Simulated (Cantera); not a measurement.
A perfectly stirred reactor is fed with 6.70 % C2H6, 19.6 % O2, 73.7 % N2, equivalence ratio 1.2, at 0.580 bar; it is adiabatic with a 400 K inlet, and is followed from long to short residence time, starting on the burning branch (τ in s: 0.19, 0.06, 0.019, 0.0058, 0.0018, 0.00056, 0.00017, 5.4e-05, 1.7e-05, 5.2e-06).

Computed with Cantera and GRI-Mech 3.0 (53 species, 325 reactions).

x: mole fraction; the columns are a selection and need not sum to one.

| τ (s) | T (K) | x C2H6 | x O2 | x CH2CO | x HCN | x C2H4 | x C2H2 | x N2O |
|---|---|---|---|---|---|---|---|---|
| 0.19 | 2224 | 2.11e-7 | 0.000676 | 8.01e-8 | 1.09e-6 | … | 2.04e-6 | 2.42e-8 |
| 0.060 | 2202 | 6.00e-7 | 0.00125 | 1.93e-7 | 1.77e-6 | … | 3.70e-6 | 2.81e-8 |
| 0.019 | 2168 | 1.66e-6 | 0.00225 | 4.64e-7 | 2.49e-6 | … | 6.07e-6 | 3.07e-8 |
| 0.0058 | 2121 | 4.71e-6 | 0.00378 | 1.21e-6 | 3.37e-6 | … | 1.00e-5 | 3.17e-8 |
| 0.0018 | 2070 | 1.36e-5 | 0.00571 | 3.28e-6 | 4.96e-6 | … | 1.81e-5 | 3.23e-8 |
| 0.00056 | 2018 | 4.29e-5 | 0.00849 | 9.76e-6 | 8.99e-6 | … | 4.18e-5 | 3.38e-8 |
| 0.00017 | 1935 | 0.000188 | 0.0163 | 4.15e-5 | 2.09e-5 | … | 0.000168 | 3.55e-8 |
| 5.4e-5 | 400 | 0.0670 | 0.196 | <1e-12 | <1e-12 | <1e-12 | <1e-12 | <1e-12 |
| 1.7e-5 | 400 | 0.0670 | 0.196 | <1e-12 | <1e-12 | <1e-12 | <1e-12 | <1e-12 |
| 5.2e-6 | 400 | 0.0670 | 0.196 | <1e-12 | <1e-12 | <1e-12 | <1e-12 | <1e-12 |

Problem. Fill in the missing entries.

Solution. 
- 0.19, x C2H4: 3.39e-7
- 0.060, x C2H4: 8.57e-7
- 0.019, x C2H4: 1.96e-6
- 0.0058, x C2H4: 4.32e-6
- 0.0018, x C2H4: 9.72e-6
- 0.00056, x C2H4: 2.59e-5
- 0.00017, x C2H4: 0.000116
